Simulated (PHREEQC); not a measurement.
PHREEQC input (ion-association model, phreeqc.dat):

```
SOLUTION 1
  temp 25
  units mol/kgw
  pH 7 charge
  F 0.9128
  N(-3) 0.2414
  Si 0.12
  Cl 4.9e-05
END
```

Output (species under 1e-10 mol/kgw left out):

```
Initial solution 1.

-----------------------------Solution composition------------------------------

	Elements           Molality       Moles

	Cl                4.900e-05   4.900e-05
	F                 9.128e-01   9.128e-01
	N(-3)             2.414e-01   2.414e-01
	Si                1.200e-01   1.200e-01

----------------------------Description of solution----------------------------

                                       pH  =   1.835      Charge balance
                                       pe  =   4.000
    Specific Conductance (µS/cm,  25°C)  = 18601
                        Density (g/cm³)  =   1.01012
                               Volume (L)  =   1.01499
                        Activity of water  =   0.990
                 Ionic strength (mol/kgw)  =   3.803e-01
                       Mass of water (kg)  =   1.000e+00
                 Total alkalinity (eq/kg)  =  -6.714e-01
                       Temperature (°C)  =  25.00
                  Electrical balance (eq)  =  -1.377e-11
 Percent error, 100*(Cat-|An|)/(Cat+|An|)  =  -0.00
                               Iterations  =  12
                                  Total H  = 1.121695e+02
                                  Total O  = 5.550622e+01

----------------------------Distribution of species----------------------------

                                               Log       Log       Log    mole V
   Species          Molality    Activity  Molality  Activity     Gamma  cm³/mol

   H+              1.891e-02   1.463e-02    -1.723    -1.835    -0.111      0.00
   H2O             5.551e+01   9.904e-01     1.744    -0.004     0.000     18.07
Cl            4.900e-05
   Cl-             4.900e-05   3.277e-05    -4.310    -4.485    -0.175     18.61
F             9.128e-01
   HF              1.648e-01   1.799e-01    -0.783    -0.745     0.038     12.50
   SiF6-2          1.200e-01   2.845e-02    -0.921    -1.546    -0.625     44.78
   F-              1.252e-02   8.196e-03    -1.902    -2.086    -0.184     -0.77
   HF2-            7.743e-03   5.657e-03    -2.111    -2.247    -0.136     22.61
N(-3)         2.414e-01
   NH4+            2.414e-01   1.493e-01    -0.617    -0.826    -0.209     18.34
   NH3             5.325e-09   5.813e-09    -8.274    -8.236     0.038     24.42
Si            1.200e-01
   SiF6-2          1.200e-01   2.845e-02    -0.921    -1.546    -0.625     44.78

------------------------------Saturation indices-------------------------------

  Phase               SI** log IAP   log K(298 K,   1 atm)

  Chalcedony       -8.33    -11.88   -3.55  SiO2
  H2(g)           -11.72    -14.82   -3.10  H2
  H2O(g)           -1.51     -0.00    1.50  H2O
  NH3(g)          -10.03     -8.24    1.80  NH3
  O2(g)           -59.86    -62.75   -2.89  O2
  Quartz           -7.90    -11.88   -3.98  SiO2
  SiO2(a)          -9.17    -11.88   -2.71  SiO2

**For a gas, SI = log10(fugacity). Fugacity = pressure * phi / 1 atm.
  For ideal gases, phi = 1.
```

Precipitation was switched off in this run. SiF6-2 is the database's only silicon fluoride. Rows of some solids may be left out of the saturation table. The pe isn't typed and stays at its default of 4, so the indices of metals, sulfur and redox gases mean little. The printed conductance leaves out ions that have no diffusion coefficient in the database.
